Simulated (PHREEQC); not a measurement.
Part of a PHREEQC output (ion-association model, phreeqc.dat) (species under 1e-09 mol/kgw left out):

```
Initial solution 1.

-----------------------------Solution composition------------------------------

	Elements           Molality       Moles

	C(4)              4.000e-05   4.000e-05
	K                 3.600e-04   3.600e-04
	Na                8.900e-02   8.900e-02
	Si                1.400e-04   1.400e-04

----------------------------Description of solution----------------------------

                                       pH  =  11.495      Charge balance
                                       pe  =   4.000
    Specific Conductance (µS/cm,  71°C)  = 40209
                        Density (g/cm³)  =   0.99393
                               Volume (L)  =   1.00972
                        Activity of water  =   0.997
                 Ionic strength (mol/kgw)  =   8.939e-02
                       Mass of water (kg)  =   1.000e+00
                 Total alkalinity (eq/kg)  =   8.936e-02
                       Total CO2 (mol/kg)  =   4.000e-05
                       Temperature (°C)  =  71.00
                           Pressure (atm)  = 300.00
                  Electrical balance (eq)  =  -2.359e-16
 Percent error, 100*(Cat-|An|)/(Cat+|An|)  =  -0.00
                               Iterations  =  10
                                  Total H  = 1.111019e+02
                                  Total O  = 5.559599e+01

----------------------------Distribution of species----------------------------

                                               Log       Log       Log    mole V
   Species          Molality    Activity  Molality  Activity     Gamma  cm³/mol

   OH-             8.909e-02   6.734e-02    -1.050    -1.172    -0.122     -4.70
   H2O             5.551e+01   9.970e-01     1.744    -0.001     0.000     18.20
C(4)          4.000e-05
   NaCO3-          3.253e-05   2.515e-05    -4.488    -4.599    -0.112      2.69
   CO3-2           7.354e-06   2.756e-06    -5.134    -5.560    -0.426     -3.36
   HCO3-           1.100e-07   8.604e-08    -6.959    -7.065    -0.107     26.69
   NaHCO3          3.446e-09   3.517e-09    -8.463    -8.454     0.009      1.80
K             3.600e-04
   K+              3.600e-04   2.729e-04    -3.444    -3.564    -0.120     10.79
Na            8.900e-02
   Na+             8.897e-02   6.918e-02    -1.051    -1.160    -0.109      1.11
   NaCO3-          3.253e-05   2.515e-05    -4.488    -4.599    -0.112      2.69
   NaHCO3          3.446e-09   3.517e-09    -8.463    -8.454     0.009      1.80
Si            1.400e-04
   H3SiO4-         8.862e-05   6.766e-05    -4.052    -4.170    -0.117     28.72
   H2SiO4-2        5.104e-05   1.913e-05    -4.292    -4.718    -0.426     (0)
   H4SiO4          3.424e-07   3.495e-07    -6.465    -6.457     0.009     49.81

------------------------------Saturation indices-------------------------------

  Phase               SI** log IAP   log K(344 K, 300 atm)

  Chalcedony       -3.41     -6.45   -3.04  SiO2
  CO2(g)          -10.36    -12.38   -2.02  CO2
  H2(g)           -31.18    -34.44   -3.27  H2
  H2O(g)           -0.41     -0.00    0.41  H2O
  O2(g)            -7.64    -10.88   -3.24  O2
  Quartz           -3.10     -6.45   -3.35  SiO2
  SiO2(a)          -4.01     -6.45   -2.45  SiO2

**For a gas, SI = log10(fugacity). Fugacity = pressure * phi / 1 atm.
  For ideal gases, phi = 1.
```

### Question
What share of the C does its main species hold, and what mean charge does dissolved C carry?

### Answer
NaCO3- holds 81 % of the C; over all its species the charge per C is -1.18.

This is a speciation only: nothing precipitates in the calculation. Under pressure, the constants of complexes without a molar volume in the database are unreliable. Constants without temperature data keep their 25 °C values here. Rows of some solids may be left out of the saturation table. The pe isn't typed and stays at its default of 4, so the indices of metals, sulfur and redox gases mean little. Solids whose constants lack an enthalpy keep their 25 °C log K in the table. Solids without a molar volume get a wrong pressure term in the table.
